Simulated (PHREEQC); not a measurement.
PHREEQC input (ion-association model, wateq4f.dat):

```
SOLUTION 1
  temp 25
  units mol/kgw
  pH 7 charge
  Cs 0.0023
  Si 0.00019
  C(4) 0.0057
  Na 0.0114
END
```

Output (species under 1e-10 mol/kgw left out):

```
Initial solution 1.

-----------------------------Solution composition------------------------------

	Elements           Molality       Moles

	C(4)              5.700e-03   5.700e-03
	Cs                2.300e-03   2.300e-03
	Na                1.140e-02   1.140e-02
	Si                1.900e-04   1.900e-04

----------------------------Description of solution----------------------------

                                       pH  =  11.328      Charge balance
                                       pe  =   4.000
                        Activity of water  =   1.000
                 Ionic strength (mol/kgw)  =   1.792e-02
                       Mass of water (kg)  =   1.000e+00
                 Total alkalinity (eq/kg)  =   1.370e-02
                       Total CO2 (mol/kg)  =   5.700e-03
                       Temperature (°C)  =  25.00
                  Electrical balance (eq)  =  -4.496e-12
 Percent error, 100*(Cat-|An|)/(Cat+|An|)  =  -0.00
                               Iterations  =   8
                                  Total H  = 1.110158e+02
                                  Total O  = 5.552652e+01

----------------------------Distribution of species----------------------------

                                               Log       Log       Log    mole V
   Species          Molality    Activity  Molality  Activity     Gamma  cm³/mol

   OH-             2.441e-03   2.130e-03    -2.612    -2.672    -0.059     (0)
   H2O             5.551e+01   9.996e-01     1.744    -0.000     0.000     18.07
C(4)          5.700e-03
   CO3-2           4.792e-03   2.883e-03    -2.320    -2.540    -0.221     (0)
   NaCO3-          5.788e-04   5.097e-04    -3.238    -3.293    -0.055     (0)
   HCO3-           3.279e-04   2.888e-04    -3.484    -3.539    -0.055     (0)
   NaHCO3          1.536e-06   1.542e-06    -5.814    -5.812     0.002     (0)
   CO2             3.040e-09   3.052e-09    -8.517    -8.515     0.002     (0)
Cs            2.300e-03
   Cs+             2.300e-03   2.015e-03    -2.638    -2.696    -0.057     (0)
Na            1.140e-02
   Na+             1.082e-02   9.495e-03    -1.966    -2.022    -0.057     (0)
   NaCO3-          5.788e-04   5.097e-04    -3.238    -3.293    -0.055     (0)
   NaHCO3          1.536e-06   1.542e-06    -5.814    -5.812     0.002     (0)
Si            1.900e-04
   H3SiO4-         1.812e-04   1.585e-04    -3.742    -3.800    -0.058     (0)
   H4SiO4          5.029e-06   5.050e-06    -5.298    -5.297     0.002     (0)
   H2SiO4-2        3.814e-06   2.295e-06    -5.419    -5.639    -0.221     (0)

------------------------------Saturation indices-------------------------------

  Phase               SI** log IAP   log K(298 K,   1 atm)

  Chalcedony       -1.75     -5.30   -3.55  SiO2
  CO2(g)           -7.05     -8.52   -1.47  CO2
  Cristobalite     -1.71     -5.30   -3.59  SiO2
  H2(g)           -30.66    -33.81   -3.15  H2
  H2O(g)           -1.51     -0.00    1.51  H2O
  Nahcolite        -5.01     -5.56   -0.55  NaHCO3
  Natron           -5.28     -6.59   -1.31  Na2CO3:10H2O
  O2(g)           -21.88    -24.77   -2.89  O2
  Quartz           -1.32     -5.30   -3.98  SiO2
  Silicagel        -2.28     -5.30   -3.02  SiO2
  SiO2(a)          -2.58     -5.30   -2.71  SiO2
  Thermonatrite    -6.71     -6.59    0.12  Na2CO3:H2O
  Trona           -11.35    -12.15   -0.80  NaHCO3:Na2CO3:2H2O

**For a gas, SI = log10(fugacity). Fugacity = pressure * phi / 1 atm.
  For ideal gases, phi = 1.
```

This is a speciation only: nothing precipitates in the calculation. Rows of some solids may be left out of the saturation table. The pe isn't typed and stays at its default of 4, so the indices of metals, sulfur and redox gases mean little.
